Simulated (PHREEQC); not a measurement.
Predominance of As at 40 °C: total As 0.0001 mol/kgw, F 0.0047, in an inert sodium salt; pH is set by adding NaOH or an inert acid, and the ionic strength runs from 0.11 to 0.57 mol/kgw over the map. No CO2 enters from the air. The second axis is pe, inside the stability field of water, with full redox equilibrium. Only these solids could form: Arsenolite, As_native.  Each point names the form that holds most of the As.

All values are PHREEQC results (ion-association model, wateq4f.dat), not measurements.

### Question
Which form predominates at each of these points? (1) pH 9, pe 6 (Eh 0.37 V); (2) pH 1, pe 15 (Eh 0.93 V); (3) pH 4, pe 8 (Eh 0.50 V); (4) pH 1, pe 0 (Eh 0.00 V); (5) pH 12, pe -2 (Eh -0.12 V); (6) pH 1, pe 16 (Eh 0.99 V); (7) pH 1, pe 4 (Eh 0.25 V).

### Answer
(1) HAsO4-2; (2) H3AsO4 (aq); (3) H2AsO4-; (4) As_native (solid); (5) AsO4-3; (6) H3AsO4 (aq); (7) H3AsO3 (aq).

Phases and species missing from the database can't appear, and slow reactions may keep a real system off this map. At this temperature some constants are extrapolated from 25 °C, and those without enthalpy data are left unchanged.
